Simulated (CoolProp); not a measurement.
The fluid at 491.02 K and 0.109 MPa is throttled through a valve to 0.0533 MPa with no heat exchange. The same conditions are run with several fluids, on thermodynamics alone (safety and materials aside).

Computed with CoolProp (reference Helmholtz-energy equation of state of each fluid (neopentane: Lemmon 2006; 1-butene: Lemmon 2005; ethane: Bücker 2006; R152A: Outcalt 1996; R125: Lemmon 2005)).

| fluid | temperature change (K) | final density (kg/m³) |
|---|---|---|
| neopentane | -0.3 | 0.946 |
| 1-butene | -0.3 | 0.735 |
| ethane | -0.2 | 0.393 |
| R152A | -0.3 | 0.864 |
| R125 | -0.2 | 1.57 |
